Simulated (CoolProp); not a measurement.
The fluid at 293.15 K and 0.241 MPa expands adiabatically to 0.0327 MPa with isentropic efficiency 0.7. The same conditions are run with several fluids, on thermodynamics alone (safety and materials aside).

Values from CoolProp's reference Helmholtz-energy equation of state of each fluid (vinyl chloride: Thol 2022; R1123: Akasaka 2020; normal hydrogen: Leachman 2009; nitrous oxide: Lemmon 2006; ethylene: Smukala 2000).

**Question.** Rank vinyl chloride, R1123, normal hydrogen, nitrous oxide, ethylene by work (kJ/kg), highest first.

**Answer.** normal hydrogen (1280), ethylene (97.8), nitrous oxide (61.4), vinyl chloride (45.6), R1123 (35.9)

| fluid | final temperature (K) | final phase | final density (kg/m³) |
|---|---|---|---|
| vinyl chloride | 234.7 | two-phase, vapour fraction 0.989 | 1.07 |
| R1123 | 244.8 | gas | 1.33 |
| normal hydrogen | 201.9 | gas | 0.0393 |
| nitrous oxide | 216.9 | gas | 0.802 |
| ethylene | 221.2 | gas | 0.501 |
